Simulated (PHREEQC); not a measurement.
Consider water at 20 °C with 0.0068 mol/kgw Cu(NO3)2, 0.00052 mol/kgw HBF4 and 0.013 mol/kgw KCl. Closed to the air; pH follows from the charge balance.

Model: ion-association model, wateq4f.dat, run in PHREEQC.

Question: Give the saturation index SI = log(IAP/K) of Cu(OH)2 (Cu(OH)2), CuF2:2H2O (CuF2:2H2O), before anything precipitates. Which could form?

Answer: Cu(OH)2 -5.18; CuF2:2H2O -4.18. All of them are undersaturated. (pH 3.05.)

Real BF4- forms and hydrolyses slowly; the run takes it at equilibrium.

A positive SI says that a solid can form, not how fast.
